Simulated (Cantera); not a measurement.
Feed: 1 mol SiC, 0.25 mol CO2, a varied amount of N2, at 1 atm.

Method: chemical equilibrium by Gibbs-energy minimisation in Cantera with the NASA 1993 tables (ideal gas, pure condensed phases). Candidate condensed phases: C, Si, SiC, SiO2, Si2N2O, Si3N4; 34 gas species. Mutual solubility and eutectic melting of coexisting phases are not modelled. Rates play no part.

Task: What condenses at these points (T in °C, n(N2) in mol): (1350, 11); (1600, 43); (1600, 11); (1650, 18); (1700, 43); (1500, 37); (1600, 18); (1750, 37)?

Result: 
| T (°C) | n(N2) in mol | condensed phases | Si condensed (%) |
|---|---|---|---|
| 1350 | 11 | C + Si2N2O + Si3N4 | 100.0 |
| 1600 | 43 | SiC + Si2N2O | 98.5 |
| 1600 | 11 | SiC + Si2N2O | 99.4 |
| 1650 | 18 | SiC + Si2N2O | 98.0 |
| 1700 | 43 | SiC + Si2N2O + Si3N4 | 91.8 |
| 1500 | 37 | C + SiC + Si2N2O | 99.8 |
| 1600 | 18 | SiC + Si2N2O | 99.1 |
| 1750 | 37 | SiC | 87.4 |
